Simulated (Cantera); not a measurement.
A freely propagating, adiabatic, planar premixed flame of CH3OH : O2 : N2 = 1 : 1.07 : 3.64 (molar parts), equivalence ratio 1.4, unburnt at 475 K and 488 Torr; mixture-averaged transport, grid criteria slope 0.08 and curve 0.16, no radiation.

Model: GRI-Mech 3.0 (53 species, 325 reactions), integrated in Cantera. GRI-Mech 3.0 was tuned for natural gas; its chemistry of methanol as a main component is partial and can be far from experiment. Burning velocities carry a grid error of a few per cent, more on coarse grids.

Task: What does this change do: inlet temperature 475 to 673 K?

Result: 
```
quantity                    before     after
------------------------  --------  --------
laminar burning velocity  121 cm/s  219 cm/s
thermal thickness         0.328 mm  0.294 mm
peak x(CH2CO)              2.21e-5   2.63e-5
peak x(H2O2)               0.00189   0.00189
peak x(HCO)               0.000501  0.000645
peak x(OH)                 0.00803    0.0105
```

Task: What does this change do: CH3OH 1 to 1.3 parts?

Result: 
```tsv
quantity	before	after
laminar burning velocity	121 cm/s	73.8 cm/s
thermal thickness	0.328 mm	0.468 mm
peak x(CH2CO)	2.21e-5	1.85e-5
peak x(H2O2)	0.00189	0.00174
peak x(HCO)	0.000501	0.000343
peak x(OH)	0.00803	0.00210
```

Task: What does this change do: N2 3.64 to 2.8 parts?

Result: 
```
quantity                    before     after
------------------------  --------  --------
laminar burning velocity  121 cm/s  152 cm/s
thermal thickness         0.328 mm  0.282 mm
peak x(CH2CO)              2.21e-5   2.82e-5
peak x(H2O2)               0.00189   0.00216
peak x(HCO)               0.000501  0.000713
peak x(OH)                 0.00803    0.0119
```
